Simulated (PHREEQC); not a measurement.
Part of a PHREEQC output (ion-association model, wateq4f.dat) (species under 1e-09 mol/kgw left out):

```
Initial solution 1.

-----------------------------Solution composition------------------------------

	Elements           Molality       Moles

	F                 1.210e-01   1.210e-01
	Na                2.100e-02   2.100e-02

----------------------------Description of solution----------------------------

                                       pH  =   2.555      Charge balance
                                       pe  =   4.000
                        Activity of water  =   0.998
                 Ionic strength (mol/kgw)  =   2.399e-02
                       Mass of water (kg)  =   1.000e+00
                 Total alkalinity (eq/kg)  =  -1.000e-01
                       Temperature (°C)  =  25.00
                  Electrical balance (eq)  =   1.498e-11
 Percent error, 100*(Cat-|An|)/(Cat+|An|)  =   0.00
                               Iterations  =   8
                                  Total H  = 1.111124e+02
                                  Total O  = 5.550622e+01

----------------------------Distribution of species----------------------------

                                               Log       Log       Log    mole V
   Species          Molality    Activity  Molality  Activity     Gamma  cm³/mol

   H+              3.159e-03   2.789e-03    -2.500    -2.555    -0.054      0.00
   H2O             5.551e+01   9.978e-01     1.744    -0.001     0.000     18.07
F             1.210e-01
   HF              6.779e-02   6.816e-02    -1.169    -1.166     0.002     (0)
   F-              1.902e-02   1.630e-02    -1.721    -1.788    -0.067     (0)
   H2F2            1.204e-02   1.211e-02    -1.919    -1.917     0.002     (0)
   HF2-            4.974e-03   4.262e-03    -2.303    -2.370    -0.067     (0)
   NaF             1.677e-04   1.687e-04    -3.775    -3.773     0.002     (0)
Na            2.100e-02
   Na+             2.083e-02   1.798e-02    -1.681    -1.745    -0.064     (0)
   NaF             1.677e-04   1.687e-04    -3.775    -3.773     0.002     (0)

------------------------------Saturation indices-------------------------------

  Phase               SI** log IAP   log K(298 K,   1 atm)

  H2(g)           -13.11    -16.26   -3.15  H2
  H2O(g)           -1.51     -0.00    1.51  H2O
  O2(g)           -56.97    -59.86   -2.89  O2

**For a gas, SI = log10(fugacity). Fugacity = pressure * phi / 1 atm.
  For ideal gases, phi = 1.
```

**Question.** What share of the F does its main species hold, and what mean charge does dissolved F carry?

**Answer.** HF holds 56 % of the F; over all its species the charge per F is -0.20.

No solid was allowed to form. Species that the database lacks are ignored. wateq4f.dat counts part of the HF as a dimer, H2F2, which phreeqc.dat doesn't know; its constant is uncertain. Rows of some solids may be left out of the saturation table. The pe isn't typed and stays at its default of 4, so the indices of metals, sulfur and redox gases mean little.
